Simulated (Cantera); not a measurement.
An isothermal, constant-pressure homogeneous reactor starts with 0.318 % C2H4, 0.338 % O2, 99.3 % N2, equivalence ratio 2.8, at 1273 K and 8.29 atm.

Computed with Cantera and GRI-Mech 3.0 (53 species, 325 reactions). GRI-Mech 3.0 was tuned for natural gas; its chemistry of ethylene as a main component is partial and can be far from experiment.

### Question
Predict: x(C2H4) at 40.0 s; x(CO2) at 40.0 s; x(CO) at 40.0 s.

### Answer
- x(C2H4) at 40.0 s = 6.66e-5 (gas-phase equilibrium <1e-12)
- x(CO2) at 40.0 s = 0.000613 (gas-phase equilibrium 0.000150)
- x(CO) at 40.0 s = 0.00365 (gas-phase equilibrium 0.00617)
